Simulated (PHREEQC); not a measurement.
Dissolve 0.016 mol/kgw H3AsO4, 0.2 mol/kgw NaOH and 0.0041 mol/kgw CuSO4 at 25 °C. Closed to the air; pH follows from the charge balance.

Equilibrium calculation in PHREEQC: ion-association model, wateq4f.dat.

**Question.** Give the saturation index SI = log(IAP/K) of Mirabilite (Na2SO4:10H2O), Brochantite (Cu4(OH)6SO4), Cu(OH)2 (Cu(OH)2), Antlerite (Cu3(OH)4SO4), Tenorite (CuO), before anything precipitates. Which could form?

**Answer.** Mirabilite -3.65; Brochantite -2.10; Cu(OH)2 +1.92; Antlerite -5.61; Tenorite +2.95. Supersaturated: Cu(OH)2, Tenorite. (pH 12.98.)

The database has no arsenate complexes of Cu. The database's constant for dissolved Cu(OH)2 is higher than later reviews accept.
